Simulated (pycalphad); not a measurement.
Al-Ti solution, phase hcp, at 550 K; mixing quantities and activities refer to the pure elements in the same phase at that temperature, stable or not. Over part of the range this solution is metastable.

CALPHAD calculation (pycalphad, COST 507 light-alloy database (1999)), 1 atm. The database dates from 1999; later assessments differ in places, in temperatures and in the compounds included. Al is not stable in this structure, so the reference rests on SGTE lattice stabilities.

The enthalpy of mixing at x = 0.5 is -33.37 kJ/mol.

Task: Take a regular solution with Ω = 4 ΔH(0.5). How do its activities of Ti, and those of an ideal solution, compare with the assessed ones?

Result: Ω = -133.5 kJ/mol, a = x exp[Ω(1 − x)²/RT].

```json
[
 {"x(Ti)": "0.02", "ideal": "0.02", "regular": "1.33e-14", "assessed": "3.11e-11", "assessed / regular": "2300"},
 {"x(Ti)": "0.05", "ideal": "0.05", "regular": "1.81e-13", "assessed": "1.23e-10", "assessed / regular": "680"},
 {"x(Ti)": "0.1", "ideal": "0.1", "regular": "5.38e-12", "assessed": "7.01e-10", "assessed / regular": "130"},
 {"x(Ti)": "0.2", "ideal": "0.2", "regular": "1.54e-9", "assessed": "2.36e-8", "assessed / regular": "15"},
 {"x(Ti)": "0.3", "ideal": "0.3", "regular": "1.84e-7", "assessed": "9.89e-7", "assessed / regular": "5.4"},
 {"x(Ti)": "0.4", "ideal": "0.4", "regular": "1.09e-5", "assessed": "3.87e-5", "assessed / regular": "3.6"},
 {"x(Ti)": "0.5", "ideal": "0.5", "regular": "0.000338", "assessed": "0.00105", "assessed / regular": "3.1"},
 {"x(Ti)": "0.6", "ideal": "0.6", "regular": "0.00562", "assessed": "0.0158", "assessed / regular": "2.8"},
 {"x(Ti)": "0.7", "ideal": "0.7", "regular": "0.0506", "assessed": "0.117", "assessed / regular": "2.3"},
 {"x(Ti)": "0.8", "ideal": "0.8", "regular": "0.249", "assessed": "0.420", "assessed / regular": "1.7"},
 {"x(Ti)": "0.9", "ideal": "0.9", "regular": "0.672", "assessed": "0.803", "assessed / regular": "1.2"},
 {"x(Ti)": "0.95", "ideal": "0.95", "regular": "0.883", "assessed": "0.929", "assessed / regular": "1.1"},
 {"x(Ti)": "0.98", "ideal": "0.98", "regular": "0.969", "assessed": "0.977", "assessed / regular": "1.0"}
]
```
The regular model is symmetric and has no excess entropy; the assessment has an excess entropy of -9.7 J/(mol K) at x = 0.5, and ΔH = -20.28 at x = 0.2 against -20.42 kJ/mol at 0.8.
